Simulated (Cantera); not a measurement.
A Cantera script and what it prints.

```python
import numpy as np
import cantera as ct

gas_names = """
    C CN CO CO2 C2 CCN CNC C2N2 C2O C3 C3O2 C4 C4N2 C5 N NCO NO NO2 NO3 N2 N2O O O2 O3 Ti TiO TiO2
""".split()
cond_names = """
    C(gr) Ti(a) Ti(b) Ti(L) TiC(s) TiC(L) TiN(s) TiN(L) TiO(a) TiO(b) TiO(L) TiO2(ru) TiO2(L) Ti2O3(a)
    Ti2O3(b) Ti2O3(L) Ti3O5(a) Ti3O5(b) Ti3O5(L) Ti4O7(s) Ti4O7(L)
""".split()


# ... load() reads the species with a 1 bar reference pressure and builds the phases ...
atoms = {
    'Ti': {'Ti': 1},
    'O2': {'O': 2},
    'N2': {'N': 2},
    'CO2': {'C': 1, 'O': 2},
}
top_T = {'C(gr)': 4500}  # K; cautious upper limits of use, not melting points


# ... equilibrate(T, P, feed) seeds the gas with the atoms and calls Mixture.equilibrate('TP', solver="vcs", rtol=1e-11, max_steps=5000) ...
results = []
feed = {'Ti': 1, 'O2': 0.044, 'N2': 220, 'CO2': 0.084}  # mol
P = 1600  # Pa
for T in [873, 973, 1073, 1173, 1273, 1373, 1473, 1573]:
    mix = equilibrate(T, P, feed)
    results.append((T, P, feed, dict(zip(mix.species_names, mix.species_moles))))

top = {s: max(r[3][s] / sum(r[3][g] for g in gas_names) for r in results) for s in gas_names}
cols = sorted((s for s in top if top[s] > 1e-06), key=lambda s: -top[s])[:5]
seen = [c for c in cond_names if any(r[3].get(c, 0) > 1e-12 for r in results)]
print("log10 of partial pressures in bar; condensed amounts in mol")
print(f"{'T/K':>10s}" + "".join(f"{s[:9]:>10s}" for s in cols + seen))
for T, P, feed, n in results:
    ng = sum(n[g] for g in gas_names)
    print(f"{T:10.4g}" + "".join(f"{np.log10(max(n[s] / ng * P / 1e5, 1e-99)):10.3f}" for s in cols)
          + "".join(f"{n.get(c, 0):10.4g}" for c in seen))
```

It prints:

```
log10 of partial pressures in bar; condensed amounts in mol
       T/K        N2        CO    TiN(s)  TiO2(ru)  Ti3O5(b)  Ti4O7(s)
       873    -1.796    -5.213     0.914     0.086         0         0
       973    -1.796    -5.213     0.914   0.08599         0         0
      1073    -1.796    -5.213    0.9017         0         0   0.02457
      1173    -1.796    -5.213    0.9017         0         0   0.02457
      1273    -1.796    -5.213    0.8968         0    0.0344         0
      1373    -1.796    -5.213    0.8968         0    0.0344         0
      1473    -1.796    -5.213    0.8968         0    0.0344         0
      1573    -1.796    -5.213    0.8968         0    0.0344         0
```

Equilibrium computed with Cantera from the NASA thermochemical tables; the gas is ideal and each condensed phase is pure. Mutual solubility and eutectic melting of coexisting phases are not modelled. TiN: taken at fixed stoichiometry. Condensed phases not in the tables: Magnéli phases beyond Ti4O7.
